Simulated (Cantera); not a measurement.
Feed: 1 mol Si3N4, 0.25 mol CO2, 1 mol N2, equilibrated at 1827 °C and 0.133 bar.

Equilibrium computed with Cantera from the NASA thermochemical tables; the gas is ideal and each condensed phase is pure. Candidate condensed phases: C, Si, SiC, SiO2, Si2N2O, Si3N4; 34 gas species. Mutual solubility and eutectic melting of coexisting phases are not modelled. The tables' values for SiN are old estimates; treat these amounts as uncertain. Kinetics and transport are ignored.

Base state: N2 0.856, SiO 0.0937, CO 0.0490, Si 0.00100, Si2N 8.42e-5, SiN 7.01e-5, Si2C 4.09e-5, Si2 1.30e-5 (mole fractions); condensed: Si(l) + SiC(s).

What changes in the equilibrium state with this change: temperature from 1827 °C to 1800 °C?


```csv
species,before,after
N2,0.856,0.856
SiO,0.0937,0.0976
CO,0.0490,0.0451
Si2C,4.09e-5,2.76e-5
Si2,1.30e-5,9.20e-6
"Si(l), mol",2.59,2.56
"SiC(s), mol",0.0780,0.0919
```

What changes in the equilibrium state with this change: Si3N4 replaced by SiC?


```tsv
species	before	after
N2	0.856	0.666
CO	0.0490	0.250
SiO	0.0937	0.0831
Si2N	8.42e-5	1.29e-5
Si2	1.30e-5	2.27e-6
SiN	7.01e-5	2.58e-5
Si(l), mol	2.59	0
SiC(s), mol	0.0780	0.875
```

What changes in the equilibrium state with this change: temperature from 1827 °C to 1525 °C?


```tsv
species	before	after
N2	0.856	0.995
CO	0.0490	0.00383
SiO	0.0937	0.000958
Si2	1.30e-5	3.60e-9
Si2C	4.09e-5	3.92e-8
Si2N	8.42e-5	1.56e-7
Si	0.00100	3.72e-6
Si(l), mol	2.59	0
SiC(s), mol	0.0780	0.245
Si2N2O(s), mol	0	0.494
Si3N4(s), mol	0	0.589
```
